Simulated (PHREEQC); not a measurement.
Consider water at 25 °C with 0.025 mol FeCl3, 0.00013 mol ZnCl2, 0.0032 mol NaH2PO4 and 0.0001 mol Na2SO4 per kg of water. Closed to the air; pH follows from the charge balance.

Model: ion-association model, wateq4f.dat, run in PHREEQC.

Give the saturation index SI = log(IAP/K) of Strengite (FePO4:2H2O), Fe(OH)3(a) (Fe(OH)3), Jarosite-Na (NaFe3(SO4)2(OH)6), Goethite (FeOOH), Halite (NaCl), Hematite (Fe2O3), before anything precipitates. Which could form?

Strengite +2.79; Fe(OH)3(a) -1.34; Jarosite-Na -3.80; Goethite +4.55; Halite -5.45; Hematite +11.10. Supersaturated: Strengite, Goethite, Hematite. (pH 2.15.)

H3PO4, which wateq4f.dat lacks, is added to it with the constant of phreeqc.dat. The database has no phosphate complexes of Zn.
